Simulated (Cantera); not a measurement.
Feed: 1 mol acetone, 3 mol CO₂, 0.37 mol H₂, at 4.95 Torr.

These are equilibrium values from Cantera (NASA tables, ideal gas, pure condensed phases), not measurements of a reactor. Candidate condensed phases: C, C₆H₆, C₇H₈, C₈H₁₈, H₂O; 110 gas species. The feed counts by its element totals alone. Equilibrium is a limit: real reactors are often held back by kinetics, nucleation or transport. All values below are at 2498 K.

Base state: CO 0.564, H₂ 0.200, H 0.137, H₂O 0.0588, CO₂ 0.0267, OH 0.00833, O 0.00376, O₂ 0.000452 (mole fractions); condensed: gas only.

Q: What changes in the equilibrium state with this change: CO₂ from 3 to 0.031 mol?

A: 
| species | before | after |
|---|---|---|
| H₂ | 0.200 | 0.553 |
| H | 0.137 | 0.228 |
| CO | 0.564 | 0.212 |
| CO₂ | 0.0267 | 1.17e-9 |
| H₂O | 0.0588 | 1.89e-8 |
| C₂H₂ (acetylene) | <1e-9 | 0.00594 |
| OH | 0.00833 | 1.61e-9 |
| O | 0.00376 | <1e-9 |
| O₂ | 0.000452 | <1e-9 |
| C₂H | <1e-9 | 0.000175 |
| C(graphite), mol | 0 | 1.91 |

Q: What changes in the equilibrium state with this change: H₂ from 0.37 to 39 mol?

A: 
| species | before | after |
|---|---|---|
| H₂ | 0.200 | 0.629 |
| H | 0.137 | 0.243 |
| CO | 0.564 | 0.109 |
| CO₂ | 0.0267 | 0.000454 |
| H₂O | 0.0588 | 0.0162 |
| O₂ | 0.000452 | 3.48e-6 |
| O | 0.00376 | 0.000330 |
| OH | 0.00833 | 0.00129 |
